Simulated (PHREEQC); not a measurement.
Part of a PHREEQC output (Pitzer model, pitzer.dat) (species under 1e-09 mol/kgw left out):

```
Initial solution 1.

-----------------------------Solution composition------------------------------

	Elements           Molality       Moles

	C(4)              4.708e-02   4.708e-02
	K                 4.700e-02   4.700e-02
	Na                1.540e-04   1.540e-04

----------------------------Description of solution----------------------------

                                       pH  =   8.189      Charge balance
                                       pe  =   4.000
    Specific Conductance (µS/cm,  25°C)  = 4868
                        Density (g/cm³)  =   1.00014
                               Volume (L)  =   1.00456
                        Activity of water  =   0.998
                 Ionic strength (mol/kgw)  =   4.776e-02
                       Mass of water (kg)  =   1.000e+00
                 Total alkalinity (eq/kg)  =   4.715e-02
                       Total CO2 (mol/kg)  =   4.708e-02
                       Temperature (°C)  =  25.00
                  Electrical balance (eq)  =   2.749e-15
 Percent error, 100*(Cat-|An|)/(Cat+|An|)  =   0.00
                               Iterations  =  11
                         Gamma iterations  =   3
                      Osmotic coefficient  =   0.94058
                         Density of water  =   0.99704
                                  Total H  = 1.110584e+02
                                  Total O  = 5.564692e+01

----------------------------Distribution of species----------------------------

                                                    MacInnes  MacInnes
                                MacInnes       Log       Log       Log    mole V
   Species          Molality    Activity  Molality  Activity     Gamma  cm³/mol

   OH-             1.883e-06   1.560e-06    -5.725    -5.807    -0.082     -3.88
   H+              8.063e-09   6.477e-09    -8.094    -8.189    -0.095      0.00
   H2O             5.551e+01   9.984e-01     1.744    -0.001     0.000     18.07
C(4)          4.708e-02
   HCO3-           4.594e-02   3.752e-02    -1.338    -1.426    -0.088     25.00
   CO3-2           6.069e-04   2.652e-04    -3.217    -3.576    -0.359     -3.02
   CO2             5.318e-04   5.343e-04    -3.274    -3.272     0.002     34.43
K             4.700e-02
   K+              4.700e-02   3.856e-02    -1.328    -1.414    -0.086      9.16
Na            1.540e-04
   Na+             1.540e-04   1.452e-04    -3.812    -3.838    -0.026     -1.22

------------------------------Saturation indices-------------------------------

  Phase               SI** log IAP   log K(298 K,   1 atm)

  CO2(g)           -1.80     -3.27   -1.47  CO2
  H2O(g)           -1.50     -0.00    1.50  H2O
  Kalicinite       -3.24    -13.18   -9.94  KHCO3
  Nahcolite        -4.86    -15.60  -10.74  NaHCO3
  Natron          -10.43    -11.26   -0.82  Na2CO3:10H2O
  Trona           -15.47    -26.86  -11.38  Na3H(CO3)2:2H2O

**For a gas, SI = log10(fugacity). Fugacity = pressure * phi / 1 atm.
  For ideal gases, phi = 1.
```

Task: What share of the C does its main species hold, and what mean charge does dissolved C carry?

Result: HCO3- holds 98 % of the C; over all its species the charge per C is -1.00.

Precipitation was switched off in this run. Species that the database lacks are ignored. Rows of some solids may be left out of the saturation table. The pe isn't typed and stays at its default of 4, so the indices of metals, sulfur and redox gases mean little.
